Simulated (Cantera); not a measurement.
Source: NASA polynomial tables (part measured, part estimated), evaluated in Cantera. Values are per mole of reaction as written; species without (g) are pure solids or liquids, kept so even where they would boil at 1 bar. TiO: taken at fixed stoichiometry.

Problem. Between 350 and 450 K, where is each reaction favourable under standard conditions?
- 2 HCl(g) + 2 TiO + 2 Cl₂(g) → H₂O₂(g) + 2 TiCl₃(g)
- 3 Cl₂(g) + 4 Ti₂O₃ → 6 TiO₂ + 2 TiCl₃(g)
- H₂(g) + 2 TiO + 6 TiCl₄(g) → 8 TiCl₃(g) + H₂O₂(g)

Solution. 
- 2 HCl(g) + 2 TiO + 2 Cl₂(g) → H₂O₂(g) + 2 TiCl₃(g): ΔG° is 63 kJ at 350 K and 65 kJ at 450 K; it stays positive (K < 1). ΔH° is 53 kJ and ΔS° -28 J/K at 450 K.
- 3 Cl₂(g) + 4 Ti₂O₃ → 6 TiO₂ + 2 TiCl₃(g): ΔG° is -649 kJ at 350 K and -644 kJ at 450 K; it stays negative (K > 1). ΔH° is -669 kJ and ΔS° -57 J/K at 450 K.
- H₂(g) + 2 TiO + 6 TiCl₄(g) → 8 TiCl₃(g) + H₂O₂(g): ΔG° is 1060 kJ at 350 K and 1017 kJ at 450 K; it stays positive (K < 1). ΔH° is 1206 kJ and ΔS° 419 J/K at 450 K.
